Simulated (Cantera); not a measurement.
## Gas-phase reforming

An isothermal, constant-pressure homogeneous reactor starts with 22.2 % CH₄, 77.8 % CO₂, at 1748 K and 13300 Pa.

Cantera simulation using GRI-Mech 3.0 (53 species, 325 reactions); the numbers are that mechanism's predictions, not measurements.

```tsv
t (s)	x CH₄	x CO₂	x C₂H₆	x C₂H₂	x H₂O₂	x CH₂O	x O₂
1.00e-6	0.222	0.778	<1e-12	<1e-12	<1e-12	<1e-12	<1e-12
9.72e-6	0.222	0.778	6.66e-10	<1e-12	<1e-12	2.88e-10	<1e-12
9.46e-5	0.222	0.778	5.90e-7	4.21e-9	<1e-12	8.28e-8	<1e-12
0.000920	0.218	0.776	0.000139	4.79e-5	<1e-12	3.30e-5	1.22e-12
0.00894	0.127	0.692	0.000177	0.0305	<1e-12	8.67e-5	2.44e-10
0.0870	0.0122	0.388	7.52e-6	0.0674	9.26e-12	4.00e-5	5.88e-9
0.846	0.00245	0.221	2.18e-7	0.00766	5.18e-12	2.68e-6	9.90e-9
8.23	2.83e-11	0.201	<1e-12	<1e-12	6.40e-12	3.40e-9	1.78e-8
80.0	2.82e-11	0.201	<1e-12	<1e-12	6.40e-12	3.40e-9	1.78e-8
```
x: mole fraction; the columns are a selection and need not sum to one.

Equilibrium at this temperature and pressure: CH₄ 3.05e-11, CO₂ 0.201, C₂H₆ <1e-12, C₂H₂ <1e-12, H₂O₂ 6.40e-12, CH₂O 3.40e-9, O₂ 1.78e-8 (gas phase only).
